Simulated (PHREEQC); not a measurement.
HF is added in steps, without added water, to 1 kg of water holding 0.087 mol CdCl2 and 0.0023 mol H3BO3, at 85 °C. Oxygen is held at 0.21 atm. CO2 from the air is kept out. Solids allowed: Cd(OH)2, CdOHCl, CdF2. Others were left out.

Base run: PHREEQC, ion-association model, wateq4f.dat. Each further column changes one thing. The table gives F- (mol/kgw).

```json
[
 {"HF added (mol)": "0", "base": "0", "temperature from 85 to 90 °C": "0", "CdCl2 from 0.087 to 0.0957 mol/kgw": "0", "CdCl2 left out": "0", "no solid may form": "0"},
 {"HF added (mol)": "0.0003313", "base": "0.000197", "temperature from 85 to 90 °C": "0.000192", "CdCl2 from 0.087 to 0.0957 mol/kgw": "0.000198", "CdCl2 left out": "0.000178", "no solid may form": "0.000197"},
 {"HF added (mol)": "0.0009938", "base": "0.000415", "temperature from 85 to 90 °C": "0.000401", "CdCl2 from 0.087 to 0.0957 mol/kgw": "0.000416", "CdCl2 left out": "0.000358", "no solid may form": "0.000415"},
 {"HF added (mol)": "0.001325", "base": "0.000494", "temperature from 85 to 90 °C": "0.000477", "CdCl2 from 0.087 to 0.0957 mol/kgw": "0.000496", "CdCl2 left out": "0.000423", "no solid may form": "0.000494"},
 {"HF added (mol)": "0.001988", "base": "0.000624", "temperature from 85 to 90 °C": "0.000602", "CdCl2 from 0.087 to 0.0957 mol/kgw": "0.000627", "CdCl2 left out": "0.000530", "no solid may form": "0.000624"},
 {"HF added (mol)": "0.002319", "base": "0.000678", "temperature from 85 to 90 °C": "0.000655", "CdCl2 from 0.087 to 0.0957 mol/kgw": "0.000681", "CdCl2 left out": "0.000574", "no solid may form": "0.000678"},
 {"HF added (mol)": "0.002981", "base": "0.000769", "temperature from 85 to 90 °C": "0.000744", "CdCl2 from 0.087 to 0.0957 mol/kgw": "0.000773", "CdCl2 left out": "0.000648", "no solid may form": "0.000769"},
 {"HF added (mol)": "0.003312", "base": "0.000808", "temperature from 85 to 90 °C": "0.000783", "CdCl2 from 0.087 to 0.0957 mol/kgw": "0.000812", "CdCl2 left out": "0.000680", "no solid may form": "0.000808"},
 {"HF added (mol)": "0.003975", "base": "0.000874", "temperature from 85 to 90 °C": "0.000850", "CdCl2 from 0.087 to 0.0957 mol/kgw": "0.000878", "CdCl2 left out": "0.000734", "no solid may form": "0.000874"},
 {"HF added (mol)": "0.004306", "base": "0.000903", "temperature from 85 to 90 °C": "0.000879", "CdCl2 from 0.087 to 0.0957 mol/kgw": "0.000907", "CdCl2 left out": "0.000757", "no solid may form": "0.000903"},
 {"HF added (mol)": "0.004969", "base": "0.000951", "temperature from 85 to 90 °C": "0.000929", "CdCl2 from 0.087 to 0.0957 mol/kgw": "0.000955", "CdCl2 left out": "0.000795", "no solid may form": "0.000951"},
 {"HF added (mol)": "0.0053", "base": "0.000971", "temperature from 85 to 90 °C": "0.000951", "CdCl2 from 0.087 to 0.0957 mol/kgw": "0.000976", "CdCl2 left out": "0.000812", "no solid may form": "0.000971"}
]
```

Away from 25 °C the constants follow the database's enthalpies or fits; those with neither stay at their 25 °C values. Real BF4- forms and hydrolyses slowly; the run takes it at equilibrium.
